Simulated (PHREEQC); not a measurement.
HF is added in steps, without added water, to 1 kg of water holding 0.11 mol/kgw NH4HF2, 4.4e-05 mol/kgw H2SiF6 and 0.0002 mol/kgw H3BO3, at 20 °C. Oxygen alone is held at its pressure in air (log pO2 = -0.68). CO2 from the air is kept out. Only these solids could form: SiO2(a).

Base run: PHREEQC, ion-association model, wateq4f.dat. Each further column changes one thing. The table gives H2F2 (mol/kgw).

```json
[
 {"HF added (mol)": "0", "base": "0.0125", "H3BO3 replaced by NaBF4 at the same molality": "0.0126", "diluted 2-fold with water": "0.00454", "H2SiF6 from 4.4e-05 to 6.6e-05 mol/kgw": "0.0125", "no solid may form": "0.0125"},
 {"HF added (mol)": "0.055", "base": "0.0243", "H3BO3 replaced by NaBF4 at the same molality": "0.0244", "diluted 2-fold with water": "0.0145", "H2SiF6 from 4.4e-05 to 6.6e-05 mol/kgw": "0.0243", "no solid may form": "0.0243"},
 {"HF added (mol)": "0.09625", "base": "0.0345", "H3BO3 replaced by NaBF4 at the same molality": "0.0346", "diluted 2-fold with water": "0.0239", "H2SiF6 from 4.4e-05 to 6.6e-05 mol/kgw": "0.0345", "no solid may form": "0.0345"},
 {"HF added (mol)": "0.1512", "base": "0.0494", "H3BO3 replaced by NaBF4 at the same molality": "0.0495", "diluted 2-fold with water": "0.0382", "H2SiF6 from 4.4e-05 to 6.6e-05 mol/kgw": "0.0494", "no solid may form": "0.0494"},
 {"HF added (mol)": "0.1925", "base": "0.0613", "H3BO3 replaced by NaBF4 at the same molality": "0.0615", "diluted 2-fold with water": "0.0498", "H2SiF6 from 4.4e-05 to 6.6e-05 mol/kgw": "0.0614", "no solid may form": "0.0613"},
 {"HF added (mol)": "0.2475", "base": "0.0781", "H3BO3 replaced by NaBF4 at the same molality": "0.0783", "diluted 2-fold with water": "0.0663", "H2SiF6 from 4.4e-05 to 6.6e-05 mol/kgw": "0.0781", "no solid may form": "0.0781"},
 {"HF added (mol)": "0.2888", "base": "0.0912", "H3BO3 replaced by NaBF4 at the same molality": "0.0914", "diluted 2-fold with water": "0.0792", "H2SiF6 from 4.4e-05 to 6.6e-05 mol/kgw": "0.0912", "no solid may form": "0.0912"},
 {"HF added (mol)": "0.3438", "base": "0.109", "H3BO3 replaced by NaBF4 at the same molality": "0.109", "diluted 2-fold with water": "0.0971", "H2SiF6 from 4.4e-05 to 6.6e-05 mol/kgw": "0.109", "no solid may form": "0.109"},
 {"HF added (mol)": "0.385", "base": "0.123", "H3BO3 replaced by NaBF4 at the same molality": "0.123", "diluted 2-fold with water": "0.111", "H2SiF6 from 4.4e-05 to 6.6e-05 mol/kgw": "0.123", "no solid may form": "0.123"},
 {"HF added (mol)": "0.44", "base": "0.142", "H3BO3 replaced by NaBF4 at the same molality": "0.142", "diluted 2-fold with water": "0.130", "H2SiF6 from 4.4e-05 to 6.6e-05 mol/kgw": "0.142", "no solid may form": "0.142"}
]
```

wateq4f.dat counts part of the HF as a dimer, H2F2, which phreeqc.dat doesn't know; its constant is uncertain. SiF6-2 is the database's only silicon fluoride. Real BF4- forms and hydrolyses slowly; the run takes it at equilibrium.
